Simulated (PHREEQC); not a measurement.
Synthetic water in mg/kgw, 65 °C, pH 8.68, pe 9.2: Na 3700; K 496; Ca 134; Mg 142; Cl 6570; S(6) as SO4 89.1; Alkalinity as HCO3 16; Ba 1.38; O(0) (dissolved oxygen) 2.33.

Cl is adjusted to close the charge balance.
Valence states are taken as typed.

Equilibrium calculation in PHREEQC: ion-association model, phreeqc.dat.

No solid was allowed to form.

Predict the activity of water, specific conductance, density.

activity of water 0.994; specific conductance 38700 µS/cm; density 0.988 g/cm³.

In which forms is Mg present?

Mg+2 96 %, MgSO4 2.5 %, MgOH+ 1.7 % of the Mg.

Saturation is exceeded, for instance for Barite; the values hold only as long as no solid forms. Away from 25 °C the constants follow the database's enthalpies or fits; those with neither stay at their 25 °C values.
